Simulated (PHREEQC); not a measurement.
Part of a PHREEQC output (ion-association model, wateq4f.dat) (species under 1e-09 mol/kgw left out):

```
Initial solution 1.

-----------------------------Solution composition------------------------------

	Elements           Molality       Moles

	Cl                9.400e-03   9.400e-03
	N(-3)             3.940e-02   3.940e-02

----------------------------Description of solution----------------------------

                                       pH  =   9.788      Charge balance
                                       pe  =   4.000
                        Activity of water  =   0.999
                 Ionic strength (mol/kgw)  =   9.468e-03
                       Mass of water (kg)  =   1.000e+00
                 Total alkalinity (eq/kg)  =   3.000e-02
                       Temperature (°C)  =  25.00
                  Electrical balance (eq)  =  -3.323e-17
 Percent error, 100*(Cat-|An|)/(Cat+|An|)  =  -0.00
                               Iterations  =   7
                                  Total H  = 1.111402e+02
                                  Total O  = 5.550628e+01

----------------------------Distribution of species----------------------------

                                               Log       Log       Log    mole V
   Species          Molality    Activity  Molality  Activity     Gamma  cm³/mol

   OH-             6.802e-05   6.137e-05    -4.167    -4.212    -0.045     (0)
   H2O             5.551e+01   9.992e-01     1.744    -0.000     0.000     18.07
Cl            9.400e-03
   Cl-             9.400e-03   8.485e-03    -2.027    -2.071    -0.044     (0)
N(-3)         3.940e-02
   NH3             2.993e-02   2.993e-02    -1.524    -1.524     0.000     (0)
   NH4+            9.468e-03   8.560e-03    -2.024    -2.068    -0.044     (0)

------------------------------Saturation indices-------------------------------

  Phase               SI** log IAP   log K(298 K,   1 atm)

  H2(g)           -27.58    -30.73   -3.15  H2
  H2O(g)           -1.51     -0.00    1.51  H2O
  NH3(g)           -3.29     -1.52    1.77  NH3
  O2(g)           -28.04    -30.93   -2.89  O2

**For a gas, SI = log10(fugacity). Fugacity = pressure * phi / 1 atm.
  For ideal gases, phi = 1.
```

**Question.** What share of the N does its main species hold, and what mean charge does dissolved N carry?

**Answer.** NH3 holds 76 % of the N; over all its species the charge per N is 0.24.

Precipitation was switched off in this run. Species that the database lacks are ignored. Rows of some solids may be left out of the saturation table. The pe isn't typed and stays at its default of 4, so the indices of metals, sulfur and redox gases mean little.
